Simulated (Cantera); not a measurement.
Cantera run:

```python
import numpy as np
import cantera as ct

gas_names = """
    BOCL BCL3
""".split()
cond_names = """
    B2O3(L)
""".split()


# ... load() reads the species with a 1 bar reference pressure and builds the phases ...
species = {s.name: s for s in load("nasa_gas.yaml", gas_names) + load("nasa_condensed.yaml", cond_names)}
# Each term lists the table entries of one substance; the one whose range holds T is used.
reactions = {
    '3 BOCl(g) = B2O3 + BCl3(g)':
        [(-3, ['BOCL']), (1, ['B2O3(L)']), (1, ['BCL3'])],
}


def pick(names, T):
    return next(species[n] for n in names if species[n].thermo.min_temp <= T <= species[n].thermo.max_temp)


results = []
for label, terms in reactions.items():
    print(label)
    print("     T/K   dH/kJ  dS/(J/K)   dG/kJ   log10 K")
    for T in [1000, 1025, 1050, 1075, 1100, 1125, 1150, 1175, 1200, 1225, 1250]:
        used = [(nu, pick(names, T)) for nu, names in terms]
        dH = sum(nu * s.thermo.h(T) for nu, s in used) / 1e6
        dS = sum(nu * s.thermo.s(T) for nu, s in used) / 1e3
        dG = dH - T * dS / 1e3
        logK = -dG * 1e6 / (ct.gas_constant * T * np.log(10))
        results.append((label, T, dH, dS, dG, logK, [s.name for _, s in used]))
        print(f"{T:8g} {dH:8.1f} {dS:8.1f} {dG:8.1f} {logK:8.2f}")
```

Result:

```
3 BOCl(g) = B2O3 + BCl3(g)
     T/K   dH/kJ  dS/(J/K)   dG/kJ   log10 K
    1000   -688.1   -317.6   -370.4    19.35
    1025   -687.2   -316.7   -362.5    18.47
    1050   -686.3   -315.9   -354.6    17.64
    1075   -685.4   -315.0   -346.7    16.85
    1100   -684.5   -314.2   -338.8    16.09
    1125   -683.6   -313.4   -331.0    15.37
    1150   -682.7   -312.7   -323.2    14.68
    1175   -681.9   -311.9   -315.3    14.02
    1200   -681.0   -311.2   -307.6    13.39
    1225   -680.2   -310.5   -299.8    12.78
    1250   -679.3   -309.8   -292.0    12.20
```

Cantera with NASA thermochemical tables; ideal gases at 1 bar, condensed phases pure. The tables' values for BOCl are old estimates. Condensed species are held in their standard states even where they would react or evaporate.
